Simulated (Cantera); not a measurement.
A closed system holds: 1 mol Si₃N₄, a varied amount of N₂O, 1.8 mol H₂, held at 1 atm.

Equilibrium computed with Cantera from the NASA thermochemical tables; the gas is ideal and each condensed phase is pure. Candidate condensed phases: H₂O, Si, SiO₂, Si₂N₂O, Si₃N₄; 35 gas species. Mutual solubility and eutectic melting of coexisting phases are not modelled. The tables hold silica as quartz up to 1696 K and as liquid above; real silica turns to tridymite and cristobalite and melts near 1996 K. Kinetics and transport are ignored.

**Question.** What condenses at these points (T in K, n(N₂O) in mol): (1575, 2); (1575, 1.5); (2075, 0.5); (1775, 0.43); (2075, 0.8); (1475, 1.1); (1775, 0.59)?

**Answer.** 
```tsv
T (K)	n(N₂O) in mol	condensed phases	Si condensed (%)
1575	2	SiO₂ + Si₂N₂O	100.0
1575	1.5	Si₂N₂O	100.0
2075	0.5	Si + Si₂N₂O + Si₃N₄	98.5
1775	0.43	Si₂N₂O + Si₃N₄	100.0
2075	0.8	Si + Si₂N₂O + Si₃N₄	98.5
1475	1.1	Si₂N₂O + Si₃N₄	100.0
1775	0.59	Si₂N₂O + Si₃N₄	100.0
```
